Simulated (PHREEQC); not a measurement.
PHREEQC input (ion-association model, wateq4f.dat):

```
SOLUTION_MASTER_SPECIES
  Tma  Tma+  0  Tma  74.145  # tetramethylammonium, taken as a free cation
SOLUTION_SPECIES
  Tma+ = Tma+
    -log_k 0
    -gamma 4.0 0
SOLUTION 1
  temp 85
  units mmol/kgw
  pH 7 charge
  Tma 22
  Si 0.43
END
```

Output (species under 1e-08 mol/kgw left out):

```
Initial solution 1.

-----------------------------Solution composition------------------------------

	Elements           Molality       Moles

	Si                4.300e-04   4.300e-04
	Tma               2.200e-02   2.200e-02

----------------------------Description of solution----------------------------

                                       pH  =  10.780      Charge balance
                                       pe  =   4.000
                        Activity of water  =   0.999
                 Ionic strength (mol/kgw)  =   2.204e-02
                       Mass of water (kg)  =   1.000e+00
                 Total alkalinity (eq/kg)  =   2.200e-02
                       Temperature (°C)  =  85.00
                  Electrical balance (eq)  =  -2.835e-15
 Percent error, 100*(Cat-|An|)/(Cat+|An|)  =  -0.00
                               Iterations  =  10
                                  Total H  = 1.110352e+02
                                  Total O  = 5.552948e+01

----------------------------Distribution of species----------------------------

                                               Log       Log       Log    mole V
   Species          Molality    Activity  Molality  Activity     Gamma  cm³/mol

   OH-             2.154e-02   1.821e-02    -1.667    -1.740    -0.073     (0)
   H2O             5.551e+01   9.993e-01     1.744    -0.000     0.000     18.60
Si            4.300e-04
   H3SiO4-         3.830e-04   3.249e-04    -3.417    -3.488    -0.071     (0)
   H2SiO4-2        3.853e-05   2.070e-05    -4.414    -4.684    -0.270     (0)
   H4SiO4          8.440e-06   8.483e-06    -5.074    -5.071     0.002     (0)
Tma           2.200e-02
   Tma+            2.200e-02   1.866e-02    -1.658    -1.729    -0.071     (0)

------------------------------Saturation indices-------------------------------

  Phase               SI** log IAP   log K(358 K,   1 atm)

  Chalcedony       -2.10     -5.07   -2.97  SiO2
  Cristobalite     -2.16     -5.07   -2.91  SiO2
  H2(g)           -29.56    -32.93   -3.37  H2
  H2O(g)           -0.22     -0.00    0.22  H2O
  O2(g)            -7.30    -10.41   -3.11  O2
  Quartz           -1.83     -5.07   -3.24  SiO2
  Silicagel        -2.60     -5.07   -2.47  SiO2
  SiO2(a)          -2.77     -5.07   -2.30  SiO2

**For a gas, SI = log10(fugacity). Fugacity = pressure * phi / 1 atm.
  For ideal gases, phi = 1.
```

No solid was allowed to form. (CH3)4N+ isn't in the database: it is added as a free cation with an ion size of 4 Å. At this temperature some constants are extrapolated from 25 °C, and those without enthalpy data are left unchanged. Rows of some solids may be left out of the saturation table. The pe isn't typed and stays at its default of 4, so the indices of metals, sulfur and redox gases mean little. Solids whose constants lack an enthalpy keep their 25 °C log K in the table.
